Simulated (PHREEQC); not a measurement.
PHREEQC input (ion-association model, wateq4f.dat):

```
SOLUTION 1
  temp 83
  units mmol/kgw
  pH 7 charge
  Cl 72.48
  Ba 36
  S(6) 0.12
  Na 0.72
END
```

Output (species under 1e-12 mol/kgw left out):

```
Initial solution 1.

-----------------------------Solution composition------------------------------

	Elements           Molality       Moles

	Ba                3.600e-02   3.600e-02
	Cl                7.248e-02   7.248e-02
	Na                7.200e-04   7.200e-04
	S(6)              1.200e-04   1.200e-04

----------------------------Description of solution----------------------------

                                       pH  =   6.258      Charge balance
                                       pe  =   4.000
                        Activity of water  =   0.998
                 Ionic strength (mol/kgw)  =   1.085e-01
                       Mass of water (kg)  =   1.000e+00
                 Total alkalinity (eq/kg)  =  -3.422e-19
                       Temperature (°C)  =  83.00
                  Electrical balance (eq)  =  -1.645e-14
 Percent error, 100*(Cat-|An|)/(Cat+|An|)  =  -0.00
                               Iterations  =   5
                                  Total H  = 1.110124e+02
                                  Total O  = 5.550670e+01

----------------------------Distribution of species----------------------------

                                               Log       Log       Log    mole V
   Species          Molality    Activity  Molality  Activity     Gamma  cm³/mol

   OH-             6.890e-07   5.034e-07    -6.162    -6.298    -0.136     (0)
   H+              6.856e-07   5.515e-07    -6.164    -6.258    -0.095      0.00
   H2O             5.551e+01   9.981e-01     1.744    -0.001     0.000     18.58
Ba            3.600e-02
   Ba+2            3.592e-02   1.172e-02    -1.445    -1.931    -0.487     (0)
   BaSO4           7.784e-05   7.981e-05    -4.109    -4.098     0.011     (0)
   BaOH+           9.509e-10   7.186e-10    -9.022    -9.144    -0.122     (0)
Cl            7.248e-02
   Cl-             7.248e-02   5.316e-02    -1.140    -1.274    -0.135     (0)
Na            7.200e-04
   Na+             7.199e-04   5.425e-04    -3.143    -3.266    -0.123     (0)
   NaSO4-          6.601e-08   5.028e-08    -7.180    -7.299    -0.118     (0)
S(6)          1.200e-04
   BaSO4           7.784e-05   7.981e-05    -4.109    -4.098     0.011     (0)
   SO4-2           4.209e-05   1.359e-05    -4.376    -4.867    -0.491     (0)
   NaSO4-          6.601e-08   5.028e-08    -7.180    -7.299    -0.118     (0)
   HSO4-           4.352e-09   3.255e-09    -8.361    -8.487    -0.126     (0)

------------------------------Saturation indices-------------------------------

  Phase               SI** log IAP   log K(356 K,   1 atm)

  Barite            2.73     -6.80   -9.53  BaSO4
  H2(g)           -20.52    -23.88   -3.36  H2
  H2O(g)           -0.25     -0.00    0.25  H2O
  Halite           -6.23     -4.54    1.69  NaCl
  Mirabilite      -12.56    -11.41    1.15  Na2SO4:10H2O
  O2(g)           -25.85    -28.96   -3.11  O2
  Thenardite      -11.15    -11.40   -0.25  Na2SO4

**For a gas, SI = log10(fugacity). Fugacity = pressure * phi / 1 atm.
  For ideal gases, phi = 1.
```

Precipitation was switched off in this run. Examples of supersaturated solids here: Barite. Others may be too. Complexes and solids missing from the database can't appear. At this temperature some constants are extrapolated from 25 °C, and those without enthalpy data are left unchanged. Rows of some solids may be left out of the saturation table. The pe isn't typed and stays at its default of 4, so the indices of metals, sulfur and redox gases mean little. Solids whose constants lack an enthalpy keep their 25 °C log K in the table.
